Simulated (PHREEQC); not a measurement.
Part of a PHREEQC output (ion-association model, phreeqc.dat) (species under 1e-09 mol/kgw left out):

```
Initial solution 1.

-----------------------------Solution composition------------------------------

	Elements           Molality       Moles

	C(4)              3.256e-01   3.256e-01  Equilibrium with CO2(g)
	Na                2.944e-01   2.944e-01
	S(-2)             7.200e-03   7.200e-03

----------------------------Description of solution----------------------------

                                       pH  =   7.085      Charge balance
                                       pe  =   4.000
    Specific Conductance (µS/cm,  20°C)  = 17573
                        Density (g/cm³)  =   1.01634
                               Volume (L)  =   1.00976
                        Activity of water  =   0.990
                 Ionic strength (mol/kgw)  =   2.731e-01
                       Mass of water (kg)  =   1.000e+00
                 Total alkalinity (eq/kg)  =   2.944e-01
                       Total CO2 (mol/kg)  =   3.256e-01
                       Temperature (°C)  =  20.00
                  Electrical balance (eq)  =  -1.152e-11
 Percent error, 100*(Cat-|An|)/(Cat+|An|)  =  -0.00
                               Iterations  =   5
                                  Total H  = 1.113104e+02
                                  Total O  = 5.644637e+01

----------------------------Distribution of species----------------------------

                                               Log       Log       Log    mole V
   Species          Molality    Activity  Molality  Activity     Gamma  cm³/mol

   OH-             1.206e-07   8.243e-08    -6.919    -7.084    -0.165     -3.59
   H+              1.044e-07   8.219e-08    -6.981    -7.085    -0.104      0.00
   H2O             5.551e+01   9.897e-01     1.744    -0.004     0.000     18.05
C(4)          3.256e-01
   HCO3-           2.670e-01   1.946e-01    -0.573    -0.711    -0.137     25.39
   CO2             3.656e-02   3.894e-02    -1.437    -1.410     0.027     34.19
   NaHCO3          2.123e-02   2.261e-02    -1.673    -1.646     0.027      1.80
   NaCO3-          3.910e-04   2.884e-04    -3.408    -3.540    -0.132      0.15
   CO3-2           3.533e-04   9.973e-05    -3.452    -4.001    -0.549     -3.76
   (CO2)2          2.205e-05   2.348e-05    -4.657    -4.629     0.027     68.37
Na            2.944e-01
   Na+             2.728e-01   2.007e-01    -0.564    -0.697    -0.133     -1.10
   NaHCO3          2.123e-02   2.261e-02    -1.673    -1.646     0.027      1.80
   NaCO3-          3.910e-04   2.884e-04    -3.408    -3.540    -0.132      0.15
S(-2)         7.200e-03
   HS-             4.676e-03   3.196e-03    -2.330    -2.495    -0.165     20.79
   H2S             2.524e-03   2.688e-03    -2.598    -2.571     0.027     37.14
   S-2             1.231e-08   3.315e-09    -7.910    -8.479    -0.570     (0)

------------------------------Saturation indices-------------------------------

  Phase               SI** log IAP   log K(293 K,   1 atm)

  CO2(g)           -0.00     -1.41   -1.41  CO2	 Pressure   1.0 atm, phi 0.994
  H2(g)           -22.21    -25.30   -3.09  H2
  H2O(g)           -1.64     -0.00    1.63  H2O
  H2S(g)           -1.58     -9.58   -8.00  H2S
  O2(g)           -40.58    -43.43   -2.85  O2
  Sulfur           14.60     19.60    5.00  S

**For a gas, SI = log10(fugacity). Fugacity = pressure * phi / 1 atm.
  For ideal gases, phi = 1.
```

Task: What share of the S does its main species hold, and what mean charge does dissolved S carry?

Result: HS- holds 65 % of the S; over all its species the charge per S is -0.65.

This is a speciation only: nothing precipitates in the calculation. Rows of some solids may be left out of the saturation table. The pe isn't typed and stays at its default of 4, so the indices of metals, sulfur and redox gases mean little.
